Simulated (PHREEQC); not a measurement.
Dissolve 0.0078 mol/kgw NH4F, 0.00019 mol/kgw (NH4)2SiF6, 0.00014 mol/kgw HBF4 and 0.00017 mol/kgw HCl at 69 °C. Closed to the air; pH follows from the charge balance.

Equilibrium calculation in PHREEQC: ion-association model, phreeqc.dat.

Question: Give the saturation index SI = log(IAP/K) of Chalcedony (SiO2), SiO2(a) (SiO2), Quartz (SiO2), before anything precipitates. Which could form?

Answer: Chalcedony -0.64; SiO2(a) -1.35; Quartz -0.33. All of them are undersaturated. (pH 4.29.)

Constants without temperature data keep their 25 °C values here. SiF6-2 is the database's only silicon fluoride. Real BF4- forms and hydrolyses slowly; the run takes it at equilibrium.
